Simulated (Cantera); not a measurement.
Input (Python, Cantera) and output of one run.

```python
import numpy as np
import cantera as ct

gas_names = """
    C CH CH2 CH3 CH2OH CH3O CH4 CH3OH CN CO CO2 COOH C2 C2H CHCO,ketyl C2H2,acetylene C2H2,vinylidene
    CH2CO,ketene C2H3,vinyl CH3CN CH3CO,acetyl C2H4 C2H4O,ethylen CH3CHO,ethanal CH3COOH (HCOOH)2 C2H5
    C2H6 CH3OCH3 C2H5OH CCN CNC C2N2 C2O C3 C3H3,propargyl C3H4,allene C3H4,propyne C3H4,cyclo-
    C3H5,allyl C3H6,propylene C3H6,cyclo- C3H6O C3H7,n-propyl C3H7,i-propyl C3H8 C3H8O,1propanol
    C3H8O,2propanol C3O2 C4 C4H2 C4H4,1,3-cyclo- C4H6,butadiene C4H6,2-butyne C4H6,cyclo- C4H8,1-butene
    C4H8,cis2-buten C4H8,tr2-butene C4H8,isobutene C4H8,cyclo- (CH3COOH)2 C4H9,n-butyl C4H9,i-butyl
    C4H9,s-butyl C4H9,t-butyl C4H10,isobutane C4H10,n-butane C4N2 C5 C5H6,1,3cyclo- C5H8,cyclo-
    C5H10,1-pentene C5H10,cyclo- C5H11,pentyl C5H11,t-pentyl C5H12,n-pentane C5H12,i-pentane
    CH3C(CH3)2CH3 C6H2 C6H5,phenyl C6H5O,phenoxy C6H6 C6H5OH,phenol C6H10,cyclo- C6H12,1-hexene
    C6H12,cyclo- C6H13,n-hexyl C7H7,benzyl C7H8 C7H8O,cresol C7H14,1-heptene C7H15,n-heptyl
    C7H16,n-heptane C8H8,styrene C8H10,ethylbenz C8H16,1-octene C8H17,n-octyl C8H18,isooctane
    C8H18,n-octane C9H19,n-nonyl C10H8,naphthale C10H21,n-decyl C12H9,o-bipheny C12H10,bipheny H HCN HCO
    HCCN HNC HNCO HNO HNO2 HNO3 HO2 H2 HCHO,formaldehy HCOOH H2O H2O2 N NCO NH NH2 NH3 NH2OH NO NO2 NO3
    N2 N2H2 N2H4 N2O O OH O2 O3
""".split()
cond_names = """
    C(gr) C6H6(L) C7H8(L) C8H18(L),n-octa H2O(s) H2O(L)
""".split()


def load(file, names, dense=False):
    # The tables refer to 1 bar. Condensed volumes are neglected.
    table = {s.name: s for s in ct.Species.list_from_file(file)}
    out = []
    for n in names:
        d = dict(table[n].input_data)
        d["thermo"] = dict(d["thermo"], **{"reference-pressure": 1e5})
        if dense:
            d["equation-of-state"] = {"model": "constant-volume", "density": "1e6 g/cm^3"}
        out.append(ct.Species.from_dict(d))
    return out


gas = ct.Solution(thermo="ideal-gas", species=load("nasa_gas.yaml", gas_names))
cond = {s.name: ct.Solution(thermo="fixed-stoichiometry", species=[s], name=s.name)
        for s in load("nasa_condensed.yaml", cond_names, dense=True)}
atoms = {
    'CO': {'C': 1, 'O': 1},
    'NH3': {'N': 1, 'H': 3},
    'H2': {'H': 2},
}
top_T = {'C(gr)': 4500}  # K; cautious upper limits of use, not melting points


def equilibrate(T, P, feed):
    n = {}
    for name, mol in feed.items():
        for a, k in atoms[name].items():
            n[a] = n.get(a, 0.0) + k * mol
    gas.TPX = T, P, n
    mass = sum(n.values()) * gas.mean_molecular_weight
    gas.equilibrate("TP")
    valid = [c for c in cond.values() if c.min_temp <= T <= top_T.get(c.name, c.max_temp)]
    mix = ct.Mixture([(gas, mass / gas.mean_molecular_weight)] + [(c, 0.0) for c in valid])
    mix.T, mix.P = T, P
    mix.equilibrate("TP", solver="vcs", rtol=1e-11, max_steps=5000)
    return mix


results = []
feed = {'CO': 1, 'NH3': 0.65, 'H2': 2.8}  # mol
T = 1725  # K
P = 71  # Pa
mix = equilibrate(T, P, feed)
results.append((T, P, feed, dict(zip(mix.species_names, mix.species_moles))))
x = sorted(zip(gas.X, gas.species_names), reverse=True)
print(f"T = {T:g} K  P = {P:g} Pa  gas = {mix.phase_moles(0):.4g} mol")
print("   x: " + "  ".join(f"{s} {v:.3e}" for v, s in x if v > 0.001))
print("   condensed (mol): " + ("  ".join(f"{mix.phase(i).name} {mix.phase_moles(i):.4g}"
      for i in range(1, mix.n_phases) if mix.phase_moles(i) > 1e-12) or "none"))
```

Output:

```
T = 1725 K  P = 71 Pa  gas = 5.115 mol
   x: H2 7.350e-01  CO 1.955e-01  N2 6.353e-02  H 5.976e-03
   condensed (mol): none
```

Method: chemical equilibrium by Gibbs-energy minimisation in Cantera with the NASA 1993 tables (ideal gas, pure condensed phases).
